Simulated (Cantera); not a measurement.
Source: NASA polynomial tables (part measured, part estimated), evaluated in Cantera. Values are per mole of reaction as written; species without (g) are pure solids or liquids, kept so even where they would boil at 1 bar.

NH3(g) + Cr → CrN + 3 H(g)

```csv
T (K),ΔH° (kJ),ΔS° (J/K),ΔG° (kJ),log10 K
300,582.7,165.3,533.1,-92.83
975,[?],[?],[?],[?]
1075,611.8,216.9,378.6,-18.40
1175,614.2,219.0,356.8,-15.86
1275,[?],[?],[?],[?]
1375,617.9,221.9,312.7,-11.88
1475,619.3,222.9,290.5,-10.29
```

Q: Fill in the missing entries.

A: 
- 975, ΔH° (kJ): 609.2
- 975, ΔS° (J/K): 214.3
- 975, ΔG° (kJ): 400.2
- 975, log10 K: -21.44
- 1275, ΔH° (kJ): 616.2
- 1275, ΔS° (J/K): 220.6
- 1275, ΔG° (kJ): 334.9
- 1275, log10 K: -13.72
